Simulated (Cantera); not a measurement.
Cantera with NASA thermochemical tables; ideal gases at 1 bar, condensed phases pure. Values are per mole of reaction as written; species without (g) are pure solids or liquids, kept so even where they would boil at 1 bar.

**Question.** Between 473 and 823 K, where is each reaction favourable under standard conditions?
- 3 HCl(g) + Fe → FeCl₃ + 3 H(g)

**Answer.** 
- 3 HCl(g) + Fe → FeCl₃ + 3 H(g): ΔG° is 577 kJ at 473 K and 579 kJ at 823 K; it stays positive (K < 1). ΔH° is 608 kJ and ΔS° 36 J/K at 823 K.
